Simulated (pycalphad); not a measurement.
Computed with pycalphad from the COST 507 light-alloy database (1999), at 1 atm. These are 1990s assessments: newer ones move some temperatures and phases.

Problem. Which phases does Al-54 at.% Cu hold at 795 °C, with what compositions and amounts?

Solution. liquid with 46.5 at.% Cu and ALCU_EPSILON with 56.5 at.% Cu. The lever rule gives (54 − 46.5)/(56.5 − 46.5) = 0.75 of ALCU_EPSILON and 0.25 of liquid.

Problem. Which phases does Al-76 at.% Cu hold at 253 °C, with what compositions and amounts?

Solution. GAMMA_D83 with 69.2 at.% Cu and fcc with 83.1 at.% Cu. The lever rule gives (76 − 69.2)/(83.1 − 69.2) = 0.49 of fcc and 0.51 of GAMMA_D83.

Problem. Which phases does Al-71 at.% Cu hold at 459 °C, with what compositions and amounts?

Solution. GAMMA_D83 with 69.2 at.% Cu and fcc with 80.6 at.% Cu. The lever rule gives (71 − 69.2)/(80.6 − 69.2) = 0.16 of fcc and 0.84 of GAMMA_D83.

Problem. Which phases does Al-6 at.% Cu hold at 614 °C, with what compositions and amounts?

Solution. fcc with 0.78 at.% Cu and liquid with 7.7 at.% Cu. The lever rule gives (6 − 0.8)/(7.7 − 0.8) = 0.76 of liquid and 0.24 of fcc.

Database names, with the compositions (at.%) that they take in these runs: GAMMA_D83: Cu 63-69 Al 31-37; ALCU_EPSILON: Cu 54-58 Al 42-46.
